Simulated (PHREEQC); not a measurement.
Predominance of As at 25 °C: total As 5e-05 mol/kgw, Br 0.01, F 0.0078, in an inert sodium salt; pH is set by adding NaOH or an inert acid, and the ionic strength runs from 0.15 to 0.30 mol/kgw over the map. No CO2 enters from the air. The second axis is pe, inside the stability field of water, with full redox equilibrium. Solids allowed: Arsenolite, As_native. Others were left out.  Each point names the form that holds most of the As.

Equilibrium calculation in PHREEQC: ion-association model, wateq4f.dat.

Q: At pe = -3, how does the predominant form change with pH (grid from 4 to 13, step 1)?

A: As_native (solid) at pH 4 to 5; H3AsO3 (aq) at pH 6 to 8; HAsO4-2 at pH 9 to 11; AsO4-3 at pH 12 to 13.

Q: At pe = -1, how does the predominant form change with pH (grid from 2 to 13, step 1)?

A: As_native (solid) at pH 2 to 3; H3AsO3 (aq) at pH 4 to 7; HAsO4-2 at pH 8 to 11; AsO4-3 at pH 12 to 13.

Phases and species missing from the database can't appear, and slow reactions may keep a real system off this map.  Bromine and chlorine redox is not in the database.
